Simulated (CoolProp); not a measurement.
A simple Rankine cycle with isopentane: condensing at 289.15 K, boiler at 0.619 MPa, turbine inlet 368.1 K, turbine efficiency 0.85, pump efficiency 0.8, no recuperator. Each further row changes one setting.

Values from CoolProp's reference Helmholtz-energy equation of state, Lemmon 2006. It is a short technical equation, of lower accuracy than the large ones.

```csv
case,thermal efficiency (%),net work (kJ/kg),heat in (kJ/kg),turbine exit temperature (K),volume ratio over the turbine
as stated,14.4,68.2,475,___,9.42
turbine inlet 388.1 K,14.2,___,518,341.9,9.25
condensing temperature 281.15 K,15.7,77.5,492,315.1,12.7
boiler pressure 0.433 MPa,___,59.6,482,330.0,___
turbine efficiency 0.75,12.6,60.0,475,325.4,___
```

Question: Fill in the missing entries.

Answer: 
- as stated, turbine exit temperature (K): 320.9
- turbine inlet 388.1 K, net work (kJ/kg): 73.5
- boiler pressure 0.433 MPa, thermal efficiency (%): 12.4
- boiler pressure 0.433 MPa, volume ratio over the turbine: 6.40
- turbine efficiency 0.75, volume ratio over the turbine: 9.56
